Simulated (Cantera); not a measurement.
Cantera with NASA thermochemical tables; ideal gases at 1 bar, condensed phases pure. Values are per mole of reaction as written; species without (g) are pure solids or liquids, kept so even where they would boil at 1 bar.

**Question.** Between 300 and 823 K, where is each reaction favourable under standard conditions?
- 2 O(g) + 2 Cs + H₂(g) → 2 CsOH

**Answer.** 
- 2 O(g) + 2 Cs + H₂(g) → 2 CsOH: ΔG° is -1204 kJ at 300 K and -994 kJ at 823 K; it stays negative (K > 1). ΔH° is -1299 kJ and ΔS° -370 J/K at 823 K.
